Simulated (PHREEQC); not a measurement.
Brine (model solution)

Make-up at 25 °C: 1.8 mol NaCl and 3.2 mol MgCl2 per kg of water. Closed to the air; pH follows from the charge balance.

All values are PHREEQC results (Pitzer model, pitzer.dat), not measurements.

Give the saturation index SI = log(IAP/K) of Bischofite (MgCl2:6H2O), MgCl2_4H2O (MgCl2:4H2O), before anything precipitates. Which could form?

Bischofite -1.60; MgCl2_4H2O -3.52. All of them are undersaturated.

A positive SI says that a solid can form, not how fast.
